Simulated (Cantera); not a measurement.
Cantera run:

```python
import numpy as np
import cantera as ct

gas_names = """
    O2 CL2
""".split()
cond_names = """
    Mg(cr) MgCL2(s) MgO(s)
""".split()


# ... load() reads the species with a 1 bar reference pressure and builds the phases ...
species = {s.name: s for s in load("nasa_gas.yaml", gas_names) + load("nasa_condensed.yaml", cond_names)}
T = 625
g = {n: (s.thermo.h(T) - T * s.thermo.s(T)) / (ct.gas_constant * T * np.log(10)) for n, s in species.items()}
valid = cond_names  # the entries whose range holds T


def stable(la, lb):
    # potentials (over RT ln 10) of the two non-metals from log10 p(O2) and log10 p(CL2) in bar
    mu = {}
    mu["O"] = (g["O2"] + la) / 2
    mu["Cl"] = (g["CL2"] + lb) / 2
    cost = {}
    for n in valid:
        c = species[n].composition
        cost[n] = (g[n] - sum(c.get(e, 0) * m for e, m in mu.items())) / c["Mg"]
    return min(cost, key=cost.get)


results = []
for lb in [0, -5.1, -10.2, -15.2, -20.3, -25.4, -30.5, -35.5, -40.6, -45.7, -50.8, -55.8, -60.9, -66]:
    row = [stable(la, lb) for la in [-52, -49.5, -47, -44.6, -42.1, -39.6, -37.1, -34.7, -32.2, -29.7, -27.2, -24.8, -22.3, -19.8, -17.3, -14.9, -12.4, -9.9, -7.4, -5, -2.5, 0]]
    results.append(row)
    print(f"{lb:6.1f}  " + " ".join(f"{valid.index(n):x}" for n in row))
print("key: " + ", ".join(f"{i:x} {n}" for i, n in enumerate(valid)))
```

It prints:

```
   0.0  1 1 1 1 1 1 1 1 1 1 1 1 1 1 1 1 1 1 1 1 1 1
  -5.1  1 1 1 1 1 1 1 1 1 1 1 1 1 1 1 1 1 1 2 2 2 2
 -10.2  1 1 1 1 1 1 1 1 1 1 1 1 1 1 2 2 2 2 2 2 2 2
 -15.2  1 1 1 1 1 1 1 1 1 1 2 2 2 2 2 2 2 2 2 2 2 2
 -20.3  1 1 1 1 1 1 2 2 2 2 2 2 2 2 2 2 2 2 2 2 2 2
 -25.4  1 2 2 2 2 2 2 2 2 2 2 2 2 2 2 2 2 2 2 2 2 2
 -30.5  2 2 2 2 2 2 2 2 2 2 2 2 2 2 2 2 2 2 2 2 2 2
 -35.5  2 2 2 2 2 2 2 2 2 2 2 2 2 2 2 2 2 2 2 2 2 2
 -40.6  2 2 2 2 2 2 2 2 2 2 2 2 2 2 2 2 2 2 2 2 2 2
 -45.7  2 2 2 2 2 2 2 2 2 2 2 2 2 2 2 2 2 2 2 2 2 2
 -50.8  2 2 2 2 2 2 2 2 2 2 2 2 2 2 2 2 2 2 2 2 2 2
 -55.8  2 2 2 2 2 2 2 2 2 2 2 2 2 2 2 2 2 2 2 2 2 2
 -60.9  2 2 2 2 2 2 2 2 2 2 2 2 2 2 2 2 2 2 2 2 2 2
 -66.0  2 2 2 2 2 2 2 2 2 2 2 2 2 2 2 2 2 2 2 2 2 2
key: 0 Mg(cr), 1 MgCL2(s), 2 MgO(s)
```

Standard-state values (1 bar) from the NASA 1993 polynomials, evaluated with Cantera. Not in the tables: oxide halides.
